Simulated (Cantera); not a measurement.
Mixture: CH₃OH : O₂ : N₂ : CO₂ = 1 : 2.88 : 10.8 : 0.9 (molar parts), at 5.00 bar, adiabatic and at constant pressure. Ignition delay is the time to a rise of 400 K.

Computed with Cantera and GRI-Mech 3.0 (53 species, 325 reactions). GRI-Mech 3.0 was tuned for natural gas; its chemistry of methanol as a main component is partial and can be far from experiment.

**Question.** At T0 = 1298 K, what is the delay, and which 6 reactions control it most (d ln τ / d ln k, from doubling and halving each rate constant)?

**Answer.** The delay is 0.661 ms.
```tsv
reaction	d ln τ / d ln k	faster rate
2 OH (+M) <=> H2O2 (+M)	-0.28	shortens it
CH2O + HO2 <=> H2O2 + HCO	-0.22	shortens it
CH3 + OH (+M) <=> CH3OH (+M)	-0.18	shortens it
H + O2 <=> O + OH	-0.17	shortens it
CH2(S) + H2O (+M) <=> CH3OH (+M)	-0.14	shortens it
CH3OH + H <=> CH2OH + H2	0.12	lengthens it
```
